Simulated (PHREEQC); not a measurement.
Make-up at 25 °C: 11 mmol/kgw HF, 7.9 mmol/kgw NH4HF2, 30 mmol/kgw (NH4)2SiF6 and 3.4 mmol/kgw H3PO4. Closed to the air; pH follows from the charge balance.

Computed with PHREEQC (ion-association model, phreeqc.dat).

### Question
Give the saturation index SI = log(IAP/K) of SiO2(a) (SiO2), Chalcedony (SiO2), before anything precipitates. Which could form?

### Answer
SiO2(a) -5.31; Chalcedony -4.47. All of them are undersaturated. (pH 2.65.)

SiF6-2 is the database's only silicon fluoride.
